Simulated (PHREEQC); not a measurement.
Part of a PHREEQC output (ion-association model, phreeqc.dat) (species under 1e-09 mol/kgw left out):

```
Initial solution 1.

-----------------------------Solution composition------------------------------

	Elements           Molality       Moles

	Cl                2.000e-01   2.000e-01
	Li                2.000e-01   2.000e-01
	S(6)              2.200e-01   2.200e-01

----------------------------Description of solution----------------------------

                                       pH  =   0.686      Charge balance
                                       pe  =   4.000
    Specific Conductance (µS/cm,  10°C)  = 63256
                        Density (g/cm³)  =   1.01869
                               Volume (L)  =   1.01116
                        Activity of water  =   0.985
                 Ionic strength (mol/kgw)  =   5.013e-01
                       Mass of water (kg)  =   1.000e+00
                 Total alkalinity (eq/kg)  =  -4.400e-01
                       Temperature (°C)  =  10.00
                  Electrical balance (eq)  =  -8.179e-12
 Percent error, 100*(Cat-|An|)/(Cat+|An|)  =  -0.00
                               Iterations  =   8
                                  Total H  = 1.114524e+02
                                  Total O  = 5.638622e+01

----------------------------Distribution of species----------------------------

                                               Log       Log       Log    mole V
   Species          Molality    Activity  Molality  Activity     Gamma  cm³/mol

   H+              2.682e-01   2.060e-01    -0.572    -0.686    -0.115      0.00
   H2O             5.551e+01   9.850e-01     1.744    -0.007     0.000     18.02
Cl            2.000e-01
   Cl-             2.000e-01   1.312e-01    -0.699    -0.882    -0.183     17.94
Li            2.000e-01
   Li+             1.925e-01   1.370e-01    -0.716    -0.863    -0.148     -0.40
   LiSO4-          7.500e-03   5.146e-03    -2.125    -2.289    -0.164     (0)
S(6)          2.200e-01
   HSO4-           1.718e-01   1.269e-01    -0.765    -0.896    -0.132     39.44
   SO4-2           4.067e-02   8.605e-03    -1.391    -2.065    -0.674     13.96
   LiSO4-          7.500e-03   5.146e-03    -2.125    -2.289    -0.164     (0)

------------------------------Saturation indices-------------------------------

  Phase               SI** log IAP   log K(283 K,   1 atm)

  H2(g)            -9.40    -12.45   -3.05  H2
  H2O(g)           -1.92     -0.01    1.91  H2O
  O2(g)           -69.82    -72.58   -2.77  O2

**For a gas, SI = log10(fugacity). Fugacity = pressure * phi / 1 atm.
  For ideal gases, phi = 1.
```

Question: What share of the S does its main species hold, and what mean charge does dissolved S carry?

Answer: HSO4- holds 78 % of the S; over all its species the charge per S is -1.18.

This is a speciation only: nothing precipitates in the calculation. Away from 25 °C the constants follow the database's enthalpies or fits; those with neither stay at their 25 °C values. Rows of some solids may be left out of the saturation table. The pe isn't typed and stays at its default of 4, so the indices of metals, sulfur and redox gases mean little. Solids whose constants lack an enthalpy keep their 25 °C log K in the table.
